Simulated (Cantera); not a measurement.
An isothermal, constant-pressure homogeneous reactor starts with 19.8 % CH4, 73.1 % CO2, 7.11 % H2O, at 1823 K and 500000 Pa.

Detailed kinetics in Cantera: GRI-Mech 3.0 (53 species, 325 reactions).

x: mole fraction; the columns are a selection and need not sum to one.

```csv
t (s),x CH4,x CO2,x OH,x H2O2,x CO,x C2H,x CH2O
9.00e-5,0.170,0.718,3.96e-6,5.79e-12,0.00387,1.95e-8,0.000103
0.000251,0.132,0.679,4.74e-6,8.29e-12,0.0187,1.15e-7,7.41e-5
0.000700,?,?,?,1.57e-11,?,?,?
0.00195,0.0351,0.468,1.11e-5,4.44e-11,0.170,4.18e-7,4.84e-5
0.00545,0.0112,0.359,1.52e-5,8.20e-11,0.275,4.43e-7,3.06e-5
0.0152,0.00768,0.289,1.20e-5,5.09e-11,0.361,1.87e-7,1.11e-5
0.0424,0.00407,0.237,9.41e-6,3.15e-11,0.426,3.80e-8,2.97e-6
0.118,0.000489,0.217,8.47e-6,2.56e-11,0.449,8.99e-10,3.40e-7
0.330,?,0.216,8.66e-6,2.67e-11,0.450,<1e-12,1.08e-7
0.921,1.36e-8,0.216,8.66e-6,2.67e-11,0.450,<1e-12,1.08e-7
2.57,1.36e-8,0.216,8.66e-6,2.67e-11,0.450,<1e-12,1.08e-7
7.17,1.36e-8,0.216,8.66e-6,2.67e-11,0.450,<1e-12,1.08e-7
20.0,1.36e-8,0.216,8.66e-6,2.67e-11,0.450,<1e-12,1.08e-7
```

Q: Fill in the missing entries.

A: 
- 0.000700, x CH4: 0.0836
- 0.000700, x CO2: 0.599
- 0.000700, x OH: 6.55e-6
- 0.000700, x CO: 0.0671
- 0.000700, x C2H: 2.52e-7
- 0.000700, x CH2O: 5.27e-5
- 0.330, x CH4: 8.82e-8
